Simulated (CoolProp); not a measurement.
A single-stage vapour-compression cycle with the fluid: evaporating at 193.15 K (dew point), condensing at 260.15 K (bubble point), superheat 0 K, subcooling 0 K, compressor efficiency 0.6, no pressure losses. The same conditions are run with several fluids, on thermodynamics alone (safety and materials aside).

The numbers come from the reference Helmholtz-energy equation of state of each fluid (carbonyl sulfide: Lemmon 2006; R13: Platzer 1990; ethylene: Smukala 2000; CHF3 (R23): Penoncello 2003; hydrogen chloride: Thol 2018) in CoolProp. The equations of Platzer and Polt are older, rougher fits.

Question: Rank carbonyl sulfide, R13, ethylene, CHF3 (R23), hydrogen chloride by cooling COP, highest first.

Answer: carbonyl sulfide (1.29), hydrogen chloride (1.18), CHF3 (R23) (1.16), R13 (1.13), ethylene (1.04)

```csv
fluid,pressure ratio,discharge temperature (K),refrigerating effect (kJ/kg),volumetric capacity (kJ/m³)
carbonyl sulfide,21.7,467.5,248,186
R13,12.8,328.1,82.7,614
ethylene,8.86,369.3,252,1630
CHF3 (R23),15.2,378.6,146,760
hydrogen chloride,13.6,536.9,321,1010
```
